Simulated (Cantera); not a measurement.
Source: NASA polynomial tables (part measured, part estimated), evaluated in Cantera. Values are per mole of reaction as written; species without (g) are pure solids or liquids, kept so even where they would boil at 1 bar.

Question: Between 700 and 1300 K, where is each reaction favourable under standard conditions?
- Cr2N + NO(g) + H2(g) = H2O(g) + 2 CrN

Answer: 
- Cr2N + NO(g) + H2(g) = H2O(g) + 2 CrN: ΔG° is -342 kJ at 700 K and -255 kJ at 1300 K; it stays negative (K > 1). ΔH° is -447 kJ and ΔS° -147 J/K at 1300 K.
